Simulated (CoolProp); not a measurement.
The fluid at 265.06 K and 0.513 MPa is throttled through a valve to 0.228 MPa with no heat exchange. The same conditions are run with several fluids, on thermodynamics alone (safety and materials aside).

Computed with CoolProp (reference Helmholtz-energy equation of state of each fluid (R1224YDZ: Akasaka 2023; R134a: Tillner-Roth 1994; R141b: Lemmon 2006; o-xylene: Zhou 2012; R1234ze(E): Thol 2016)).

```
fluid       final density (kg/m³)
----------  ---------------------
R1224YDZ                     1450
R134a                         ___
R141b                         ___
o-xylene                      ___
R1234ze(E)                    ___
```

Question: Complete the blanks.

Answer: 
- R134a, final density (kg/m³): 1320
- R141b, final density (kg/m³): 1300
- o-xylene, final density (kg/m³): 904
- R1234ze(E), final density (kg/m³): 1260
